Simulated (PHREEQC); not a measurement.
PHREEQC input (ion-association model, phreeqc.dat):

```
SOLUTION 1
  temp 45
  units mmol/kgw
  pH 7 charge
  Cl 9.7
  S(6) 0.27
  Mn(2) 0.27
END
```

Output (species under 1e-08 mol/kgw left out):

```
Initial solution 1.

-----------------------------Solution composition------------------------------

	Elements           Molality       Moles

	Cl                9.700e-03   9.700e-03
	Mn(2)             2.700e-04   2.700e-04
	S(6)              2.700e-04   2.700e-04

----------------------------Description of solution----------------------------

                                       pH  =   2.061      Charge balance
                                       pe  =   4.000
    Specific Conductance (µS/cm,  45°C)  = 5732
                        Density (g/cm³)  =   0.99042
                               Volume (L)  =   1.01007
                        Activity of water  =   1.000
                 Ionic strength (mol/kgw)  =   1.049e-02
                       Mass of water (kg)  =   1.000e+00
                 Total alkalinity (eq/kg)  =  -9.700e-03
                       Temperature (°C)  =  45.00
                  Electrical balance (eq)  =   6.175e-17
 Percent error, 100*(Cat-|An|)/(Cat+|An|)  =   0.00
                               Iterations  =  10
                                  Total H  = 1.110221e+02
                                  Total O  = 5.550730e+01

----------------------------Distribution of species----------------------------

                                               Log       Log       Log    mole V
   Species          Molality    Activity  Molality  Activity     Gamma  cm³/mol

   H+              9.568e-03   8.696e-03    -2.019    -2.061    -0.042      0.00
   H2O             5.551e+01   9.997e-01     1.744    -0.000     0.000     18.19
Cl            9.700e-03
   Cl-             9.693e-03   8.678e-03    -2.014    -2.062    -0.048     18.36
   MnCl+           6.740e-06   6.058e-06    -5.171    -5.218    -0.046      0.23
   MnCl2           2.289e-08   2.295e-08    -7.640    -7.639     0.001     66.83
Mn(2)         2.700e-04
   Mn+2            2.594e-04   1.714e-04    -3.586    -3.766    -0.180    -19.77
   MnCl+           6.740e-06   6.058e-06    -5.171    -5.218    -0.046      0.23
   MnSO4           3.805e-06   3.814e-06    -5.420    -5.419     0.001     15.67
   MnCl2           2.289e-08   2.295e-08    -7.640    -7.639     0.001     66.83
S(6)          2.700e-04
   SO4-2           1.343e-04   8.754e-05    -3.872    -4.058    -0.186     16.29
   HSO4-           1.319e-04   1.183e-04    -3.880    -3.927    -0.047     41.23
   MnSO4           3.805e-06   3.814e-06    -5.420    -5.419     0.001     15.67

------------------------------Saturation indices-------------------------------

  Phase               SI** log IAP   log K(318 K,   1 atm)

  H2(g)           -12.22    -15.35   -3.13  H2
  H2O(g)           -1.03     -0.00    1.03  H2O
  Hausmannite     -43.21     13.19   56.39  Mn3O4
  Manganite       -18.92      6.42   25.34  MnOOH
  O2(g)           -52.62    -55.63   -3.01  O2
  Pyrochroite     -14.84      0.36   15.20  Mn(OH)2
  Pyrolusite      -25.90     12.48   38.38  MnO2:H2O

**For a gas, SI = log10(fugacity). Fugacity = pressure * phi / 1 atm.
  For ideal gases, phi = 1.
```

No solid was allowed to form. Complexes and solids missing from the database can't appear. Constants without temperature data keep their 25 °C values here. Rows of some solids may be left out of the saturation table. The pe isn't typed and stays at its default of 4, so the indices of metals, sulfur and redox gases mean little. Solids whose constants lack an enthalpy keep their 25 °C log K in the table.
